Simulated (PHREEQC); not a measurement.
NaOH is added in steps, without added water, to 1 kg of water holding 75 mmol/kgw HF, 3.9 mmol/kgw NH4F and 2.6 mmol/kgw H2SiF6, at 25 °C. O2 is buffered at 0.21 atm. The system is closed to CO2. Precipitation was switched off in this run.

Base run: PHREEQC, ion-association model, wateq4f.dat. Each further column changes one thing. The table gives pH.

| NaOH added (mol) | base | NH4F left out | NH4F from 0.0039 to 0.00078 mol/kgw | HF from 0.075 to 0.0075 mol/kgw | solids may form |
|---|---|---|---|---|---|
| 0 | 2.13 | 2.03 | 2.05 | 2.50 | 2.13 |
| 0.009167 | 2.41 | 2.31 | 2.33 | 3.54 | 2.41 |
| 0.01833 | 2.66 | 2.58 | 2.60 | 4.99 | 2.66 |
| 0.03208 | 2.98 | 2.92 | 2.93 | 11.33 | 2.98 |
| 0.04125 | 3.17 | 3.13 | 3.14 | 11.97 | 3.17 |
| 0.05042 | 3.37 | 3.34 | 3.34 | 12.22 | 3.37 |
| 0.05958 | 3.61 | 3.57 | 3.58 | 12.37 | 3.61 |
| 0.06875 | 3.93 | 3.90 | 3.91 | 12.48 | 3.93 |
| 0.07792 | 4.69 | 4.66 | 4.67 | 12.57 | 4.69 |
| 0.09167 | 8.76 | 9.52 | 9.27 | 12.67 | 8.78 |
| 0.1008 | 11.45 | 11.76 | 11.71 | 12.73 | 11.45 |
| 0.11 | 11.98 | 12.09 | 12.07 | 12.78 | 11.98 |

In at least one series the solution becomes supersaturated in solids that the run did not let form, among them SiO2(a). wateq4f.dat counts part of the HF as a dimer, H2F2, which phreeqc.dat doesn't know; its constant is uncertain. SiF6-2 is the database's only silicon fluoride. Solids allowed in the column 'solids may form': SiO2(a).
